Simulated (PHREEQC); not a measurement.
Metal-bearing waste water: an equilibrium model

Consider water at 20 °C with 0.091 mol FeSO4, 1.8 mol HCl and 0.26 mol NaCl per kg of water. Closed to the air; pH follows from the charge balance.

Model: ion-association model, phreeqc.dat, run in PHREEQC.

Question: Give the saturation index SI = log(IAP/K) of Melanterite (FeSO4:7H2O), Halite (NaCl), before anything precipitates. Which could form?

Answer: Melanterite -3.06; Halite -2.15. All of them are undersaturated. (pH -0.10.)

Caution: at this ionic strength the ion-association model is outside its range; a Pitzer model would be the better tool where its parameters exist.

A positive SI says that a solid can form, not how fast.
